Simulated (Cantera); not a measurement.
A Cantera script and what it prints.

```python
import numpy as np
import cantera as ct

gas_names = [...]  # 109 gases of nasa_gas.yaml made of C, Cl, H, Si
cond_names = """
    C(gr) C6H6(L) C7H8(L) C8H18(L),n-octa Si(cr) Si(L) SiC(b)
""".split()


# ... load() reads the species with a 1 bar reference pressure and builds the phases ...
atoms = {
    '(CH3)2SiCl2': {'C': 2, 'H': 6, 'Si': 1, 'CL': 2},
    'C2H4': {'C': 2, 'H': 4},
    'H2': {'H': 2},
}
top_T = {'C(gr)': 4500, 'SiC(b)': 3050}  # K; cautious upper limits of use, not melting points


# ... equilibrate(T, P, feed) seeds the gas with the atoms and calls Mixture.equilibrate('TP', solver="vcs", rtol=1e-11, max_steps=5000) ...
results = []
feed = {'(CH3)2SiCl2': 1, 'C2H4': 0.0096, 'H2': 190}  # mol
for P in [100, 270, 720, 1900, 5200, 14000, 37000, 100000]:
    for T in [1023, 1098, 1173, 1248, 1323, 1398, 1473, 1548, 1623, 1698, 1773, 1848, 1923]:
        mix = equilibrate(T, P, feed)
        results.append((T, P, feed, dict(zip(mix.species_names, mix.species_moles))))

for T, P, feed, n in results:
    print(f"{T:7g} {P:10.4g}  " + (" + ".join(c for c in cond_names if n.get(c, 0) > 1e-12) or "gas only"))
```

It prints:

```
   1023        100  C(gr) + SiC(b)
   1098        100  C(gr) + SiC(b)
   1173        100  C(gr) + SiC(b)
   1248        100  C(gr) + SiC(b)
   1323        100  C(gr) + SiC(b)
   1398        100  C(gr) + SiC(b)
   1473        100  C(gr) + SiC(b)
   1548        100  C(gr) + SiC(b)
   1623        100  C(gr) + SiC(b)
   1698        100  C(gr) + SiC(b)
   1773        100  C(gr) + SiC(b)
   1848        100  C(gr) + SiC(b)
   1923        100  C(gr) + SiC(b)
   1023        270  C(gr) + SiC(b)
   1098        270  C(gr) + SiC(b)
   1173        270  C(gr) + SiC(b)
   1248        270  C(gr) + SiC(b)
   1323        270  C(gr) + SiC(b)
   1398        270  C(gr) + SiC(b)
   1473        270  C(gr) + SiC(b)
   1548        270  C(gr) + SiC(b)
   1623        270  C(gr) + SiC(b)
   1698        270  C(gr) + SiC(b)
   1773        270  C(gr) + SiC(b)
   1848        270  C(gr) + SiC(b)
   1923        270  C(gr) + SiC(b)
   1023        720  C(gr) + SiC(b)
   1098        720  C(gr) + SiC(b)
   1173        720  C(gr) + SiC(b)
   1248        720  C(gr) + SiC(b)
   1323        720  C(gr) + SiC(b)
   1398        720  C(gr) + SiC(b)
   1473        720  C(gr) + SiC(b)
   1548        720  C(gr) + SiC(b)
   1623        720  C(gr) + SiC(b)
   1698        720  C(gr) + SiC(b)
   1773        720  C(gr) + SiC(b)
   1848        720  C(gr) + SiC(b)
   1923        720  C(gr) + SiC(b)
   1023       1900  C(gr) + SiC(b)
   1098       1900  C(gr) + SiC(b)
   1173       1900  C(gr) + SiC(b)
   1248       1900  C(gr) + SiC(b)
   1323       1900  C(gr) + SiC(b)
   1398       1900  C(gr) + SiC(b)
   1473       1900  C(gr) + SiC(b)
   1548       1900  C(gr) + SiC(b)
   1623       1900  C(gr) + SiC(b)
   1698       1900  C(gr) + SiC(b)
   1773       1900  C(gr) + SiC(b)
   1848       1900  C(gr) + SiC(b)
   1923       1900  C(gr) + SiC(b)
   1023       5200  C(gr) + SiC(b)
   1098       5200  C(gr) + SiC(b)
   1173       5200  C(gr) + SiC(b)
   1248       5200  C(gr) + SiC(b)
   1323       5200  C(gr) + SiC(b)
   1398       5200  C(gr) + SiC(b)
   1473       5200  C(gr) + SiC(b)
   1548       5200  C(gr) + SiC(b)
   1623       5200  C(gr) + SiC(b)
   1698       5200  C(gr) + SiC(b)
   1773       5200  C(gr) + SiC(b)
   1848       5200  C(gr) + SiC(b)
   1923       5200  C(gr) + SiC(b)
   1023    1.4e+04  SiC(b)
   1098    1.4e+04  C(gr) + SiC(b)
   1173    1.4e+04  C(gr) + SiC(b)
   1248    1.4e+04  C(gr) + SiC(b)
   1323    1.4e+04  C(gr) + SiC(b)
   1398    1.4e+04  C(gr) + SiC(b)
   1473    1.4e+04  C(gr) + SiC(b)
   1548    1.4e+04  C(gr) + SiC(b)
   1623    1.4e+04  C(gr) + SiC(b)
   1698    1.4e+04  C(gr) + SiC(b)
   1773    1.4e+04  C(gr) + SiC(b)
   1848    1.4e+04  C(gr) + SiC(b)
   1923    1.4e+04  C(gr) + SiC(b)
   1023    3.7e+04  SiC(b)
   1098    3.7e+04  SiC(b)
   1173    3.7e+04  SiC(b)
   1248    3.7e+04  C(gr) + SiC(b)
   1323    3.7e+04  C(gr) + SiC(b)
   1398    3.7e+04  C(gr) + SiC(b)
   1473    3.7e+04  C(gr) + SiC(b)
   1548    3.7e+04  C(gr) + SiC(b)
   1623    3.7e+04  C(gr) + SiC(b)
   1698    3.7e+04  C(gr) + SiC(b)
   1773    3.7e+04  C(gr) + SiC(b)
   1848    3.7e+04  C(gr) + SiC(b)
   1923    3.7e+04  C(gr) + SiC(b)
   1023      1e+05  SiC(b)
   1098      1e+05  SiC(b)
   1173      1e+05  SiC(b)
   1248      1e+05  SiC(b)
   1323      1e+05  SiC(b)
   1398      1e+05  C(gr) + SiC(b)
   1473      1e+05  C(gr) + SiC(b)
   1548      1e+05  C(gr) + SiC(b)
   1623      1e+05  C(gr) + SiC(b)
   1698      1e+05  C(gr) + SiC(b)
   1773      1e+05  C(gr) + SiC(b)
   1848      1e+05  C(gr) + SiC(b)
   1923      1e+05  C(gr) + SiC(b)
```

Equilibrium computed with Cantera from the NASA thermochemical tables; the gas is ideal and each condensed phase is pure. The feed counts by its element totals alone. The tables' values for SiCl3 are old estimates.
